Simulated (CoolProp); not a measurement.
A single-stage vapour-compression cycle with the fluid: evaporating at 320.15 K (dew point), condensing at 362.15 K (bubble point), superheat 10 K, subcooling 0 K, compressor efficiency 0.85, no pressure losses. The same conditions are run with several fluids, on thermodynamics alone (safety and materials aside).

The numbers come from the reference Helmholtz-energy equation of state of each fluid (benzene: Thol 2012; n-perfluoropentane: Gao 2022; trans-2-butene: Lemmon 2005; hexamethyldisiloxane (MM): Thol 2016; R1234ze(E): Thol 2016; n-perfluorohexane: Gao 2022) in CoolProp.

| fluid | cooling COP | pressure ratio | discharge temperature (K) | refrigerating effect (kJ/kg) | volumetric capacity (kJ/m³) |
|---|---|---|---|---|---|
| benzene | [?] | 4.10 | 380.2 | 351 | 327 |
| n-perfluoropentane | 4.11 | [?] | 362.1 | 45.9 | 969 |
| trans-2-butene | 5.17 | 2.71 | 371.2 | 266 | 2690 |
| hexamethyldisiloxane (MM) | 5.03 | 4.63 | 362.1 | [?] | 139 |
| R1234ze(E) | 4.22 | 2.63 | 373.0 | [?] | 4230 |
| n-perfluorohexane | 4.32 | 3.75 | 362.1 | 49.0 | 448 |

Problem. Fill in the missing entries.

Solution. 
- benzene, cooling COP: 5.78
- n-perfluoropentane, pressure ratio: 3.21
- hexamethyldisiloxane (MM), refrigerating effect (kJ/kg): 150
- R1234ze(E), refrigerating effect (kJ/kg): 91.3

The compression ends wet for: n-perfluoropentane; hexamethyldisiloxane (MM); n-perfluorohexane.
